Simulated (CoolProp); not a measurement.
CHF3 (R23) at 293.15 K and 1.73 MPa is throttled through a valve to 0.206 MPa with no heat exchange. Each further row changes one setting.

The numbers come from the reference Helmholtz-energy equation of state, Penoncello 2003 in CoolProp.

```
case                        temperature change (K)  final density (kg/m³)
--------------------------  ----------------------  ---------------------
as stated                                    -23.6                   6.58
outlet pressure 0.0618 MPa                   -26.2                   1.96
outlet pressure 0.268 MPa                    -22.6                   8.59
```
